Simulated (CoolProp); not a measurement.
The fluid at 298.15 K and 0.234 MPa is throttled through a valve to 0.117 MPa with no heat exchange. The same conditions are run with several fluids, on thermodynamics alone (safety and materials aside).

Model: reference Helmholtz-energy equation of state of each fluid (sulfur dioxide: Gao 2016; CF3OCH3 (HFE-143m): Akasaka 2012; R115: Lemmon 2016; dry air: Lemmon 2000; nitrous oxide: Lemmon 2006), in CoolProp. Blends and air are pseudo-pure fits.

| fluid | temperature change (K) | final density (kg/m³) |
|---|---|---|
| sulfur dioxide | ___ | 3.14 |
| CF3OCH3 (HFE-143m) | -2.9 | ___ |
| R115 | -1.6 | 7.49 |
| dry air | ___ | 1.37 |
| nitrous oxide | ___ | 2.10 |

Task: Fill in the missing entries.

Result: 
- sulfur dioxide, temperature change (K): -4.6
- CF3OCH3 (HFE-143m), final density (kg/m³): 4.91
- dry air, temperature change (K): -0.3
- nitrous oxide, temperature change (K): -1.3
